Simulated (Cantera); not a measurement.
An adiabatic, constant-pressure homogeneous reactor starts with C2H4 : O2 : N2 = 1 : 7.89 : 29.7 (molar parts), at 1350 K and 13.8 atm. Integrator tolerance rtol = 1e-08.

Cantera simulation using GRI-Mech 3.0 (53 species, 325 reactions); the numbers are that mechanism's predictions, not measurements. GRI-Mech 3.0 was tuned for natural gas; its chemistry of ethylene as a main component is partial and can be far from experiment. The pressure lies above the range GRI-Mech 3.0 was tuned for (to about 10 atm).

Task: What does this change do: O2 7.89 to 6 parts?

Result: 
```
quantity                                                            before                                    after
---------------------------------  ---------------------------------------  ---------------------------------------
time of steepest temperature rise                                  51.8 µs                                  53.6 µs
temperature at 5.00 s                                               2225 K                                   2270 K
equilibrium temperature                                             2225 K                                   2270 K
x(C2H4) at 5.00 s                    <1e-12 (gas-phase equilibrium <1e-12)    <1e-12 (gas-phase equilibrium <1e-12)
x(O2) at 5.00 s                        0.121 (gas-phase equilibrium 0.121)    0.0768 (gas-phase equilibrium 0.0768)
x(H) at 5.00 s                     1.26e-5 (gas-phase equilibrium 1.26e-5)  2.11e-5 (gas-phase equilibrium 2.11e-5)
x(H2O2) at 5.00 s                  2.41e-7 (gas-phase equilibrium 2.41e-7)  2.27e-7 (gas-phase equilibrium 2.27e-7)
x(CH2O) at 5.00 s                    <1e-12 (gas-phase equilibrium <1e-12)    <1e-12 (gas-phase equilibrium <1e-12)
x(C2H6) at 5.00 s                    <1e-12 (gas-phase equilibrium <1e-12)    <1e-12 (gas-phase equilibrium <1e-12)
x(C2H2) at 5.00 s                    <1e-12 (gas-phase equilibrium <1e-12)    <1e-12 (gas-phase equilibrium <1e-12)
```
